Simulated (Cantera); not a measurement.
Source: NASA polynomial tables (part measured, part estimated), evaluated in Cantera. Values are per mole of reaction as written; species without (g) are pure solids or liquids, kept so even where they would boil at 1 bar.

Between 300 and 1550 K, where is each reaction favourable under standard conditions?
- N(g) + 2 Ba(OH)2 = NO2(g) + 2 Ba + 2 H2O(g)


- N(g) + 2 Ba(OH)2 = NO2(g) + 2 Ba + 2 H2O(g): ΔG° is 858 kJ at 300 K and 530 kJ at 1550 K; it stays positive (K < 1). ΔH° is 848 kJ and ΔS° 205 J/K at 1550 K.
